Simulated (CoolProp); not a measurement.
Vapour-liquid equilibrium of R125 (1) + CF3OCH3 (HFE-143m) (2) at -10.75 °C; x and y are mole fractions of (1).

Values from CoolProp's multi-fluid Helmholtz-energy mixture model, Lemmon 2005 and Akasaka 2012; pair parameters Bell 2016.

| x | bubble pressure, mixture model (MPa) | bubble pressure, Raoult's law (MPa) | y, mixture model | y, Raoult's law |
|---|---|---|---|---|
| 0.05 | 0.1849 | 0.1870 | 0.111 | 0.126 |
| 0.15 | 0.2116 | 0.2168 | 0.298 | 0.325 |
| 0.25 | 0.2396 | 0.2466 | 0.448 | 0.477 |
| 0.35 | 0.2686 | 0.2764 | 0.570 | 0.595 |
| 0.45 | 0.2983 | 0.3062 | 0.670 | 0.691 |
| 0.55 | 0.3287 | 0.3361 | 0.753 | 0.770 |
| 0.65 | 0.3595 | 0.3659 | 0.822 | 0.835 |
| 0.75 | 0.3906 | 0.3957 | 0.882 | 0.891 |
| 0.85 | 0.4221 | 0.4255 | 0.934 | 0.939 |
| 0.95 | 0.4541 | 0.4553 | 0.979 | 0.981 |

The largest gap from Raoult's law is -2.8 % in bubble pressure, at x = 0.25. No azeotrope shows between x = 0.05 and 0.95.

Pair parameters are fitted to limited data, so mixtures are less certain than the pure fluids.
